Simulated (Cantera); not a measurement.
A closed system holds: 1 mol SiC, 4.4 mol N₂, equilibrated at 0.00110 bar.

These are equilibrium values from Cantera (NASA tables, ideal gas, pure condensed phases), not measurements of a reactor. Candidate condensed phases: C, Si, SiC, Si₃N₄; 20 gas species. The numbers say what is thermodynamically allowed, not how fast it happens. All values below are at 1923 K.

Base state: N₂ 0.999, Si 0.000629, SiC₂ 1.79e-5, Si₂C 1.23e-5 (mole fractions); condensed: C(graphite) + SiC(s).

**Question.** What changes in the equilibrium state with this change: 0.0048 mol CO₂ added?

**Answer.** 
| species | before | after |
|---|---|---|
| N₂ | 0.999 | 0.997 |
| CO | 0 | 0.00213 |
| Si | 0.000629 | 0.000989 |
| SiO | 0 | 4.08e-5 |
| Si₂C | 1.23e-5 | 1.93e-5 |
| C(graphite), mol | 0.00274 | 0 |
| SiC(s), mol | 0.997 | 0.995 |
The tables' values for SiN are old estimates; treat these amounts as uncertain. Further candidate phases: SiO₂, Si₂N₂O.
